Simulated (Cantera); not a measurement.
A Cantera script and what it prints.

```python
import numpy as np
import cantera as ct

gas_names = """
    C CF CF2 CF3 CF4 CH CHF3 CH2 CH2F2 CH3 CH3F CH4 C2 C2F2 C2F4 C2H C2HF C2H2,acetylene C2H2,vinylidene
    C2H3,vinyl C2H4 C2H5 C2H6 C3 C3H3,propargyl C3H4,allene C3H4,propyne C3H4,cyclo- C3H5,allyl
    C3H6,propylene C3H6,cyclo- C3H7,n-propyl C3H7,i-propyl C3H8 C4 C4H2 C4H4,1,3-cyclo- C4H6,butadiene
    C4H6,2-butyne C4H6,cyclo- C4H8,1-butene C4H8,cis2-buten C4H8,tr2-butene C4H8,isobutene C4H8,cyclo-
    C4H9,n-butyl C4H9,i-butyl C4H9,s-butyl C4H9,t-butyl C4H10,isobutane C4H10,n-butane C5 C5H6,1,3cyclo-
    C5H8,cyclo- C5H10,1-pentene C5H10,cyclo- C5H11,pentyl C5H11,t-pentyl C5H12,n-pentane C5H12,i-pentane
    CH3C(CH3)2CH3 C6H2 C6H5,phenyl C6H6 C6H10,cyclo- C6H12,1-hexene C6H12,cyclo- C6H13,n-hexyl
    C7H7,benzyl C7H8 C7H14,1-heptene C7H15,n-heptyl C7H16,n-heptane C8H8,styrene C8H10,ethylbenz
    C8H16,1-octene C8H17,n-octyl C8H18,isooctane C8H18,n-octane C9H19,n-nonyl C10H8,naphthale
    C10H21,n-decyl C12H9,o-bipheny C12H10,bipheny F F2 H HF H2 H2F2 H3F3 H4F4 H5F5 H6F6 H7F7
""".split()
cond_names = """
    C(gr) C6H6(L) C7H8(L) C8H18(L),n-octa
""".split()


def load(file, names, dense=False):
    # The tables refer to 1 bar. Condensed volumes are neglected.
    table = {s.name: s for s in ct.Species.list_from_file(file)}
    out = []
    for n in names:
        d = dict(table[n].input_data)
        d["thermo"] = dict(d["thermo"], **{"reference-pressure": 1e5})
        if dense:
            d["equation-of-state"] = {"model": "constant-volume", "density": "1e6 g/cm^3"}
        out.append(ct.Species.from_dict(d))
    return out


gas = ct.Solution(thermo="ideal-gas", species=load("nasa_gas.yaml", gas_names))
cond = {s.name: ct.Solution(thermo="fixed-stoichiometry", species=[s], name=s.name)
        for s in load("nasa_condensed.yaml", cond_names, dense=True)}
atoms = {
    'CHF3': {'C': 1, 'H': 1, 'F': 3},
}
top_T = {'C(gr)': 4500}  # K; cautious upper limits of use, not melting points


def equilibrate(T, P, feed):
    n = {}
    for name, mol in feed.items():
        for a, k in atoms[name].items():
            n[a] = n.get(a, 0.0) + k * mol
    gas.TPX = T, P, n
    mass = sum(n.values()) * gas.mean_molecular_weight
    gas.equilibrate("TP")
    valid = [c for c in cond.values() if c.min_temp <= T <= top_T.get(c.name, c.max_temp)]
    mix = ct.Mixture([(gas, mass / gas.mean_molecular_weight)] + [(c, 0.0) for c in valid])
    mix.T, mix.P = T, P
    mix.equilibrate("TP", solver="vcs", rtol=1e-11, max_steps=5000)
    return mix


results = []
feed = {'CHF3': 1}  # mol
T = 2723  # K
P = 59000  # Pa
mix = equilibrate(T, P, feed)
results.append((T, P, feed, dict(zip(mix.species_names, mix.species_moles))))
print(gas.report(threshold=0.0001))
for i in range(1, mix.n_phases):
    print(f"{mix.phase(i).name:16s} {mix.phase_moles(i):12.5e} mol")
```

It prints:

```
       temperature   2723 K
          pressure   59000 Pa
           density   0.087025 kg/m^3
  mean mol. weight   33.394 kg/kmol
   phase of matter   gas

                          1 kg             1 kmol
                     ---------------   ---------------
          enthalpy       -4.1458e+06       -1.3845e+08  J
   internal energy       -4.8238e+06       -1.6109e+08  J
           entropy            9010.4         3.009e+05  J/K
    Gibbs function       -2.8681e+07       -9.5779e+08  J
 heat capacity c_p            1354.1             45220  J/K
 heat capacity c_v            1105.1             36906  J/K

                      mass frac. Y      mole frac. X     chem. pot. / RT
                     ---------------   ---------------   ---------------
                CF         0.0075416         0.0081216           -25.056
               CF2           0.42231           0.28201           -46.648
               CF3           0.03028          0.014653            -68.24
               CF4           0.16467          0.062485           -89.832
                 F          0.075657           0.13299           -21.592
                HF           0.29925            0.4995           -38.941
     [  +89 minor]        0.00029823        0.00024212

C(gr)             2.64314e-01 mol
```

Method: chemical equilibrium by Gibbs-energy minimisation in Cantera with the NASA 1993 tables (ideal gas, pure condensed phases). The tables' values for C2F4 are old estimates; treat these amounts as uncertain. Gases not in the tables: C2F6 and larger saturated fluorocarbons.
